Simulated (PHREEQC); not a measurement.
PHREEQC input (ion-association model, wateq4f.dat):

```
SOLUTION_MASTER_SPECIES
  Tma  Tma+  0  Tma  74.145  # tetramethylammonium, taken as a free cation
SOLUTION_SPECIES
  Tma+ = Tma+
    -log_k 0
    -gamma 4.0 0
SOLUTION 1
  temp 25
  units mmol/kgw
  pH 7 charge
  F 7.1
  Tma 4.6
  Cl 2.9
  S(6) 24.6
  Fe(3) 16.4
END
```

Output (species under 1e-12 mol/kgw left out):

```
Initial solution 1.

-----------------------------Solution composition------------------------------

	Elements           Molality       Moles

	Cl                2.900e-03   2.900e-03
	F                 7.100e-03   7.100e-03
	Fe(3)             1.640e-02   1.640e-02
	S(6)              2.460e-02   2.460e-02
	Tma               4.600e-03   4.600e-03

----------------------------Description of solution----------------------------

                                       pH  =   2.496      Charge balance
                                       pe  =   4.000
                        Activity of water  =   0.999
                 Ionic strength (mol/kgw)  =   4.862e-02
                       Mass of water (kg)  =   1.000e+00
                 Total alkalinity (eq/kg)  =  -3.820e-02
                       Temperature (°C)  =  25.00
                  Electrical balance (eq)  =   1.924e-14
 Percent error, 100*(Cat-|An|)/(Cat+|An|)  =   0.00
                               Iterations  =  12
                                  Total H  = 1.110191e+02
                                  Total O  = 5.560523e+01

----------------------------Distribution of species----------------------------

                                               Log       Log       Log    mole V
   Species          Molality    Activity  Molality  Activity     Gamma  cm³/mol

   H+              3.736e-03   3.194e-03    -2.428    -2.496    -0.068      0.00
   OH-             3.851e-12   3.132e-12   -11.414   -11.504    -0.090     (0)
   H2O             5.551e+01   9.993e-01     1.744    -0.000     0.000     18.07
Cl            2.900e-03
   Cl-             2.883e-03   2.348e-03    -2.540    -2.629    -0.089     (0)
   FeCl+2          1.728e-05   8.079e-06    -4.762    -5.093    -0.330     (0)
   FeCl2+          1.030e-07   8.475e-08    -6.987    -7.072    -0.085     (0)
   FeCl3           1.968e-11   1.990e-11   -10.706   -10.701     0.005     (0)
F             7.100e-03
   FeF+2           4.555e-03   2.130e-03    -2.341    -2.672    -0.330     (0)
   FeF2+           1.209e-03   1.000e-03    -2.917    -3.000    -0.083     (0)
   HF              5.587e-05   5.650e-05    -4.253    -4.248     0.005     (0)
   FeF3            1.849e-05   1.869e-05    -4.733    -4.728     0.005     (0)
   F-              1.450e-05   1.180e-05    -4.839    -4.928    -0.090     (0)
   H2F2            8.226e-09   8.319e-09    -8.085    -8.080     0.005     (0)
   HF2-            3.144e-09   2.557e-09    -8.503    -8.592    -0.090     (0)
Fe(3)         1.640e-02
   FeSO4+          8.390e-03   6.937e-03    -2.076    -2.159    -0.083     (0)
   FeF+2           4.555e-03   2.130e-03    -2.341    -2.672    -0.330     (0)
   FeF2+           1.209e-03   1.000e-03    -2.917    -3.000    -0.083     (0)
   Fe(SO4)2-       1.025e-03   8.430e-04    -2.989    -3.074    -0.085     (0)
   FeOH+2          4.923e-04   2.301e-04    -3.308    -3.638    -0.330     (0)
   Fe+3            4.670e-04   1.139e-04    -3.331    -3.943    -0.613     (0)
   FeHSO4+2        1.295e-04   5.933e-05    -3.888    -4.227    -0.339     (0)
   Fe2(OH)2+4      3.230e-05   1.425e-06    -4.491    -5.846    -1.355     (0)
   Fe(OH)2+        2.872e-05   2.384e-05    -4.542    -4.623    -0.081     (0)
   FeF3            1.849e-05   1.869e-05    -4.733    -4.728     0.005     (0)
   FeCl+2          1.728e-05   8.079e-06    -4.762    -5.093    -0.330     (0)
   Fe3(OH)4+5      9.307e-07   7.099e-09    -6.031    -8.149    -2.118     (0)
   FeCl2+          1.030e-07   8.475e-08    -6.987    -7.072    -0.085     (0)
   Fe(OH)3         9.502e-10   9.609e-10    -9.022    -9.017     0.005     (0)
   FeCl3           1.968e-11   1.990e-11   -10.706   -10.701     0.005     (0)
S(6)          2.460e-02
   SO4-2           1.193e-02   5.554e-03    -1.923    -2.255    -0.332     (0)
   FeSO4+          8.390e-03   6.937e-03    -2.076    -2.159    -0.083     (0)
   HSO4-           2.097e-03   1.725e-03    -2.678    -2.763    -0.085     (0)
   Fe(SO4)2-       1.025e-03   8.430e-04    -2.989    -3.074    -0.085     (0)
   FeHSO4+2        1.295e-04   5.933e-05    -3.888    -4.227    -0.339     (0)
Tma           4.600e-03
   Tma+            4.600e-03   3.763e-03    -2.337    -2.424    -0.087     (0)

------------------------------Saturation indices-------------------------------

  Phase               SI** log IAP   log K(298 K,   1 atm)

  Fe(OH)2.7Cl.3     5.05      2.01   -3.04  Fe(OH)2.7Cl0.3
  Fe(OH)3(a)       -1.35      3.54    4.89  Fe(OH)3
  Goethite          4.54      3.54   -1.00  FeOOH
  H2(g)           -12.99    -16.14   -3.15  H2
  H2O(g)           -1.51     -0.00    1.51  H2O
  Hematite         11.09      7.09   -4.01  Fe2O3
  JarositeH         1.53     -3.86   -5.39  (H3O)Fe3(SO4)2(OH)6
  Maghemite         0.70      7.09    6.39  Fe2O3
  O2(g)           -57.21    -60.10   -2.89  O2

**For a gas, SI = log10(fugacity). Fugacity = pressure * phi / 1 atm.
  For ideal gases, phi = 1.
```

No solid was allowed to form. The solution is supersaturated, for example in Hematite (slow to form), Goethite (slow to form), so a real one may precipitate; this is no full list. (CH3)4N+ isn't in the database: it is added as a free cation with an ion size of 4 Å. Fluoro complexes past AlF4- and FeF3 are missing from the database. Rows of some solids may be left out of the saturation table. The pe isn't typed and stays at its default of 4, so the indices of metals, sulfur and redox gases mean little.
